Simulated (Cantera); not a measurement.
A closed system holds: 1 mol Ti(OiPr)₄, 1.2 mol N₂, held at 2.50 mbar.

These are equilibrium values from Cantera (NASA tables, ideal gas, pure condensed phases), not measurements of a reactor. Candidate condensed phases: C, C₆H₆, C₇H₈, C₈H₁₈, H₂O, Ti, TiC, TiN, TiO, TiO₂, Ti₂O₃, Ti₃O₅, Ti₄O₇; 139 gas species. The feed counts by its element totals alone. TiC: taken at fixed stoichiometry. The numbers say what is thermodynamically allowed, not how fast it happens.

Task: At 1600 K, list the 4 most abundant gas species with their mole fractions, and the condensed phases.

Result: H₂ 0.728, CO 0.208, N₂ 0.0622, H 0.000928. Condensed: C(graphite) + TiC(s).
